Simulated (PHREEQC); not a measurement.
0.15 g of hydrous ferric oxide (600 m²/g; 0.2 weak and 0.005 strong sites per Fe, Dzombak-Morel constants, diffuse double layer) in 1 kg of water with 0.05 mol/kgw of an inert sodium salt and 0.00049 mmol/kgw CdCl2 and 0.0038 mmol/kgw NiCl2, at 25 °C; the pH is set by adding NaOH or the inert anion's acid. Oxygen alone is held at its pressure in air (log pO2 = -0.68). CO2 from the air is kept out. Precipitation was switched off in this run.

The series has 13 steps of pH, from 4 to 10.

The numbers come from PHREEQC with the ion-association model, wateq4f.dat.

**Question.** Near which pH is half of the Cd sorbed, and on which side is more sorbed?

**Answer.** Near pH 6.5, with more sorbed at higher pH.

**Question.** Near which pH is half of the Ni sorbed, and on which side is more sorbed?

**Answer.** Near pH 6.6, with more sorbed at higher pH.
